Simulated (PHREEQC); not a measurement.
Solution (25 °C): 0.12 mol Cu(NO3)2 and 0.029 mol H3BO3 per kg of water. Closed to the air; pH follows from the charge balance.

Model: ion-association model, wateq4f.dat, run in PHREEQC.

**Question.** Give the saturation index SI = log(IAP/K) of Tenorite (CuO), Cu2(OH)3NO3 (Cu2(OH)3NO3), before anything precipitates. Which could form?

**Answer.** Tenorite -0.74; Cu2(OH)3NO3 -0.48. All of them are undersaturated. (pH 4.18.)
